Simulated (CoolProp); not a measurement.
Isopentane at 170.4 K and 5.09 MPa is throttled through a valve to 3.33 MPa with no heat exchange. Each further row changes one setting.

Computed with CoolProp (reference Helmholtz-energy equation of state, Lemmon 2006). It is a short technical equation, of lower accuracy than the large ones.

```csv
case,temperature change (K),final density (kg/m³)
as stated,+1.1,735
outlet pressure 0.999 MPa,+2.5,732
outlet pressure 4.33 MPa,+0.5,736
```
